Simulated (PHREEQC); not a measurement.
PHREEQC input (ion-association model, wateq4f.dat):

```
SOLUTION_SPECIES
  PO4-3 + 3H+ = H3PO4  # constants of phreeqc.dat
    -log_k 21.721
    -delta_h -10.1 kJ
SOLUTION 1
  temp 25
  units mol/kgw
  pH 7 charge
  P 0.12
  Na 0.12
  As(5) 0.0099
END
```

Output (species under 1e-10 mol/kgw left out):

```
Initial solution 1.

-----------------------------Solution composition------------------------------

	Elements           Molality       Moles

	As(5)             9.900e-03   9.900e-03
	Na                1.200e-01   1.200e-01
	P                 1.200e-01   1.200e-01

----------------------------Description of solution----------------------------

                                       pH  =   3.179      Charge balance
                                       pe  =   4.000
                        Activity of water  =   0.996
                 Ionic strength (mol/kgw)  =   1.208e-01
                       Mass of water (kg)  =   1.000e+00
                 Total alkalinity (eq/kg)  =  -9.900e-03
                       Temperature (°C)  =  25.00
                  Electrical balance (eq)  =   9.321e-14
 Percent error, 100*(Cat-|An|)/(Cat+|An|)  =   0.00
                               Iterations  =  11
                                  Total H  = 1.112821e+02
                                  Total O  = 5.602582e+01

----------------------------Distribution of species----------------------------

                                               Log       Log       Log    mole V
   Species          Molality    Activity  Molality  Activity     Gamma  cm³/mol

   H+              8.094e-04   6.618e-04    -3.092    -3.179    -0.087      0.00
   H2O             5.551e+01   9.957e-01     1.744    -0.002     0.000     18.07
As(5)         9.900e-03
   H2AsO4-         9.006e-03   6.942e-03    -2.045    -2.159    -0.113     (0)
   H3AsO4          8.915e-04   9.166e-04    -3.050    -3.038     0.012     (0)
   HAsO4-2         2.056e-06   7.257e-07    -5.687    -6.139    -0.452     (0)
Na            1.200e-01
   Na+             1.200e-01   9.258e-02    -0.921    -1.033    -0.113     (0)
   NaHPO4-         1.893e-06   1.470e-06    -5.723    -5.833    -0.110     (0)
P             1.200e-01
   H2PO4-          1.117e-01   8.681e-02    -0.952    -1.061    -0.110     (0)
   H3PO4           8.226e-03   8.458e-03    -2.085    -2.073     0.012     (0)
   HPO4-2          2.303e-05   8.145e-06    -4.638    -5.089    -0.451     (0)
   NaHPO4-         1.893e-06   1.470e-06    -5.723    -5.833    -0.110     (0)

------------------------------Saturation indices-------------------------------

  Phase               SI** log IAP   log K(298 K,   1 atm)

  As2O5(cr)       -14.30     -6.07    8.23  As2O5
  H2(g)           -14.36    -17.51   -3.15  H2
  H2O(g)           -1.51     -0.00    1.51  H2O
  O2(g)           -54.47    -57.37   -2.89  O2

**For a gas, SI = log10(fugacity). Fugacity = pressure * phi / 1 atm.
  For ideal gases, phi = 1.
```

Precipitation was switched off in this run. Complexes and solids missing from the database can't appear. H3PO4, which wateq4f.dat lacks, is added to it with the constant of phreeqc.dat. Rows of some solids may be left out of the saturation table. The pe isn't typed and stays at its default of 4, so the indices of metals, sulfur and redox gases mean little.
